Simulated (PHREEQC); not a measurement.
Model water analysis in mmol/kgw, 4 °C, pH 7.42, pe 1.1: Na 0.000878; K 2.2e-05; Ca 0.000346; Mg 6.42e-05; Cl 0.000307; S(6) 4.69e-05; Alkalinity (meq/kgw) 0.0013; Ba 5.59e-07; Si 3.02e-06.

Valence states are taken as typed.

Equilibrium calculation in PHREEQC: ion-association model, phreeqc.dat.

Task: Give the saturation index SI = log(IAP/K) of SiO2(a) (SiO2), Quartz (SiO2), Chalcedony (SiO2), before anything precipitates. Which could form?

Result: SiO2(a) -5.62; Quartz -4.21; Chalcedony -4.71. All of them are undersaturated. (pH 7.42.)

At this temperature some constants are extrapolated from 25 °C, and those without enthalpy data are left unchanged.

A positive SI says that a solid can form, not how fast.
